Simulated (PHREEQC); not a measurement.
Part of a PHREEQC output (ion-association model, wateq4f.dat) (species under 1e-09 mol/kgw left out):

```
Initial solution 1.

-----------------------------Solution composition------------------------------

	Elements           Molality       Moles

	Al                2.000e-01   2.000e-01
	Cl                6.400e-03   6.400e-03
	Na                6.400e-03   6.400e-03
	S(6)              3.016e-01   3.016e-01

----------------------------Description of solution----------------------------

                                       pH  =   2.989      Charge balance
                                       pe  =   4.000
                        Activity of water  =   0.995
                 Ionic strength (mol/kgw)  =   2.966e-01
                       Mass of water (kg)  =   1.000e+00
                 Total alkalinity (eq/kg)  =  -3.200e-03
                       Temperature (°C)  =  20.00
                  Electrical balance (eq)  =  -1.550e-13
 Percent error, 100*(Cat-|An|)/(Cat+|An|)  =  -0.00
                               Iterations  =  15
                                  Total H  = 1.110157e+02
                                  Total O  = 5.671267e+01

----------------------------Distribution of species----------------------------

                                               Log       Log       Log    mole V
   Species          Molality    Activity  Molality  Activity     Gamma  cm³/mol

   H+              1.308e-03   1.026e-03    -2.883    -2.989    -0.106      0.00
   H2O             5.551e+01   9.953e-01     1.744    -0.002     0.000     18.05
Al            2.000e-01
   AlSO4+          1.245e-01   8.759e-02    -0.905    -1.058    -0.153     (0)
   Al(SO4)2-       5.783e-02   4.068e-02    -1.238    -1.391    -0.153     (0)
   Al+3            1.758e-02   1.968e-03    -1.755    -2.706    -0.951     (0)
   AlOH+2          4.969e-05   1.365e-05    -4.304    -4.865    -0.561     (0)
   AlHSO4+2        2.611e-05   7.647e-06    -4.583    -5.117    -0.533     (0)
   Al(OH)2+        9.148e-08   6.623e-08    -7.039    -7.179    -0.140     (0)
Cl            6.400e-03
   Cl-             6.400e-03   4.376e-03    -2.194    -2.359    -0.165     (0)
Na            6.400e-03
   Na+             5.963e-03   4.335e-03    -2.225    -2.363    -0.138     (0)
   NaSO4-          4.370e-04   3.164e-04    -3.360    -3.500    -0.140     (0)
S(6)          3.016e-01
   AlSO4+          1.245e-01   8.759e-02    -0.905    -1.058    -0.153     (0)
   SO4-2           5.905e-02   1.504e-02    -1.229    -1.823    -0.594     (0)
   Al(SO4)2-       5.783e-02   4.068e-02    -1.238    -1.391    -0.153     (0)
   HSO4-           1.916e-03   1.348e-03    -2.718    -2.870    -0.153     (0)
   NaSO4-          4.370e-04   3.164e-04    -3.360    -3.500    -0.140     (0)
   AlHSO4+2        2.611e-05   7.647e-06    -4.583    -5.117    -0.533     (0)

------------------------------Saturation indices-------------------------------

  Phase               SI** log IAP   log K(293 K,   1 atm)

  Al(OH)3(a)       -4.88      6.25   11.13  Al(OH)3
  Basaluminite     -5.48     17.22   22.70  Al4(OH)10SO4
  Boehmite         -2.68      6.26    8.94  AlOOH
  Diaspore         -0.93      6.26    7.19  AlOOH
  Gibbsite         -2.14      6.25    8.40  Al(OH)3
  H2(g)           -13.98    -17.11   -3.13  H2
  H2O(g)           -1.64     -0.00    1.64  H2O
  Halite           -6.29     -4.72    1.57  NaCl
  Jurbanite         1.69     -1.54   -3.23  AlOHSO4
  Mirabilite       -5.22     -6.57   -1.35  Na2SO4:10H2O
  O2(g)           -56.96    -59.81   -2.85  O2
  Thenardite       -6.38     -6.55   -0.17  Na2SO4

**For a gas, SI = log10(fugacity). Fugacity = pressure * phi / 1 atm.
  For ideal gases, phi = 1.
```

### Question
What share of the S does its main species hold, and what mean charge does dissolved S carry?

### Answer
AlSO4+ holds 41 % of the S; over all its species the charge per S is -0.18.

Precipitation was switched off in this run. Rows of some solids may be left out of the saturation table. The pe isn't typed and stays at its default of 4, so the indices of metals, sulfur and redox gases mean little.
